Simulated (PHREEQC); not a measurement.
Part of a PHREEQC output (ion-association model, phreeqc.dat) (species under 1e-09 mol/kgw left out):

```
Initial solution 1.

-----------------------------Solution composition------------------------------

	Elements           Molality       Moles

	F                 1.219e-02   1.219e-02
	N(-3)             6.200e-05   6.200e-05
	P                 2.800e-04   2.800e-04
	Si                3.100e-05   3.100e-05

----------------------------Description of solution----------------------------

                                       pH  =   2.578      Charge balance
                                       pe  =   4.000
    Specific Conductance (µS/cm,  25°C)  = 1079
                        Density (g/cm³)  =   0.99719
                               Volume (L)  =   1.00309
                        Activity of water  =   1.000
                 Ionic strength (mol/kgw)  =   2.884e-03
                       Mass of water (kg)  =   1.000e+00
                 Total alkalinity (eq/kg)  =  -1.240e-02
                       Temperature (°C)  =  25.00
                  Electrical balance (eq)  =  -3.642e-17
 Percent error, 100*(Cat-|An|)/(Cat+|An|)  =  -0.00
                               Iterations  =  13
                                  Total H  = 1.110255e+02
                                  Total O  = 5.550734e+01

----------------------------Distribution of species----------------------------

                                               Log       Log       Log    mole V
   Species          Molality    Activity  Molality  Activity     Gamma  cm³/mol

   H+              2.791e-03   2.644e-03    -2.554    -2.578    -0.024      0.00
   H2O             5.551e+01   9.997e-01     1.744    -0.000     0.000     18.07
F             1.219e-02
   HF              9.324e-03   9.330e-03    -2.030    -2.030     0.000     12.50
   F-              2.497e-03   2.353e-03    -2.603    -2.628    -0.026     -1.29
   HF2-            8.935e-05   8.425e-05    -4.049    -4.074    -0.026     22.08
   SiF6-2          3.100e-05   2.458e-05    -4.509    -4.609    -0.101     42.65
N(-3)         6.200e-05
   NH4+            6.200e-05   5.837e-05    -4.208    -4.234    -0.026     17.98
P             2.800e-04
   H2PO4-          2.048e-04   1.933e-04    -3.689    -3.714    -0.025     33.23
   H3PO4           7.520e-05   7.525e-05    -4.124    -4.123     0.000     47.41
   HPO4-2          5.725e-09   4.541e-09    -8.242    -8.343    -0.101      6.79
Si            3.100e-05
   SiF6-2          3.100e-05   2.458e-05    -4.509    -4.609    -0.101     42.65
   H4SiO4          1.955e-09   1.956e-09    -8.709    -8.709     0.000     52.08

------------------------------Saturation indices-------------------------------

  Phase               SI** log IAP   log K(298 K,   1 atm)

  Chalcedony       -5.16     -8.71   -3.55  SiO2
  H2(g)           -13.20    -16.31   -3.10  H2
  H2O(g)           -1.50     -0.00    1.50  H2O
  NH3(g)          -12.70    -10.90    1.80  NH3
  O2(g)           -56.88    -59.77   -2.89  O2
  Quartz           -4.73     -8.71   -3.98  SiO2
  SiO2(a)          -6.00     -8.71   -2.71  SiO2

**For a gas, SI = log10(fugacity). Fugacity = pressure * phi / 1 atm.
  For ideal gases, phi = 1.
```

Q: What share of the P does its main species hold, and what mean charge does dissolved P carry?

A: H2PO4- holds 73 % of the P; over all its species the charge per P is -0.73.

This is a speciation only: nothing precipitates in the calculation. Complexes and solids missing from the database can't appear. SiF6-2 is the database's only silicon fluoride. Rows of some solids may be left out of the saturation table. The pe isn't typed and stays at its default of 4, so the indices of metals, sulfur and redox gases mean little. The printed conductance leaves out ions that have no diffusion coefficient in the database.
